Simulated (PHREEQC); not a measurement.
0.028 g of hydrous ferric oxide (600 m²/g; 0.2 weak and 0.005 strong sites per Fe, Dzombak-Morel constants, diffuse double layer) in 1 kg of water with 0.01 mol/kgw of an inert sodium salt, at 25 °C; the pH is set by adding NaOH or the inert anion's acid. Oxygen is held at 0.21 atm. CO2 from the air is kept out. Nothing may precipitate in this run.

Base run: PHREEQC, ion-association model, wateq4f.dat. Each further column changes one thing. The table gives surface charge σ (C/m²).

```json
[
 {"pH": "3", "base": "0.324", "background salt from 0.01 to 0.001 mol/kgw": "0.252", "oxide from 0.028 to 0.14 g/kgw": "0.325", "0.00012 mol/kgw CuSO4 added": "0.051"},
 {"pH": "3.5", "base": "0.275", "background salt from 0.01 to 0.001 mol/kgw": "0.173", "oxide from 0.028 to 0.14 g/kgw": "0.275", "0.00012 mol/kgw CuSO4 added": "0.049"},
 {"pH": "4", "base": "0.216", "background salt from 0.01 to 0.001 mol/kgw": "0.117", "oxide from 0.028 to 0.14 g/kgw": "0.216", "0.00012 mol/kgw CuSO4 added": "0.047"},
 {"pH": "4.5", "base": "0.160", "background salt from 0.01 to 0.001 mol/kgw": "0.078", "oxide from 0.028 to 0.14 g/kgw": "0.160", "0.00012 mol/kgw CuSO4 added": "0.045"},
 {"pH": "5", "base": "0.113", "background salt from 0.01 to 0.001 mol/kgw": "0.050", "oxide from 0.028 to 0.14 g/kgw": "0.113", "0.00012 mol/kgw CuSO4 added": "0.041"},
 {"pH": "5.5", "base": "0.077", "background salt from 0.01 to 0.001 mol/kgw": "0.031", "oxide from 0.028 to 0.14 g/kgw": "0.077", "0.00012 mol/kgw CuSO4 added": "0.041"},
 {"pH": "6", "base": "0.049", "background salt from 0.01 to 0.001 mol/kgw": "0.019", "oxide from 0.028 to 0.14 g/kgw": "0.050", "0.00012 mol/kgw CuSO4 added": "0.046"},
 {"pH": "6.5", "base": "0.030", "background salt from 0.01 to 0.001 mol/kgw": "0.011", "oxide from 0.028 to 0.14 g/kgw": "0.030", "0.00012 mol/kgw CuSO4 added": "0.053"},
 {"pH": "7", "base": "0.017", "background salt from 0.01 to 0.001 mol/kgw": "0.006", "oxide from 0.028 to 0.14 g/kgw": "0.017", "0.00012 mol/kgw CuSO4 added": "0.055"},
 {"pH": "7.5", "base": "0.008", "background salt from 0.01 to 0.001 mol/kgw": "0.003", "oxide from 0.028 to 0.14 g/kgw": "0.008", "0.00012 mol/kgw CuSO4 added": "0.047"},
 {"pH": "8", "base": "0.001", "background salt from 0.01 to 0.001 mol/kgw": "0.000", "oxide from 0.028 to 0.14 g/kgw": "0.001", "0.00012 mol/kgw CuSO4 added": "0.032"},
 {"pH": "8.5", "base": "-0.005", "background salt from 0.01 to 0.001 mol/kgw": "-0.002", "oxide from 0.028 to 0.14 g/kgw": "-0.005", "0.00012 mol/kgw CuSO4 added": "0.018"},
 {"pH": "9", "base": "-0.013", "background salt from 0.01 to 0.001 mol/kgw": "-0.004", "oxide from 0.028 to 0.14 g/kgw": "-0.013", "0.00012 mol/kgw CuSO4 added": "0.009"}
]
```

The oxide is taken as insoluble; below pH 4 it would dissolve. In at least one series the solution becomes supersaturated in solids that the run did not let form, among them Tenorite, Brochantite, Antlerite. The database's constant for dissolved Cu(OH)2 is higher than later reviews accept.
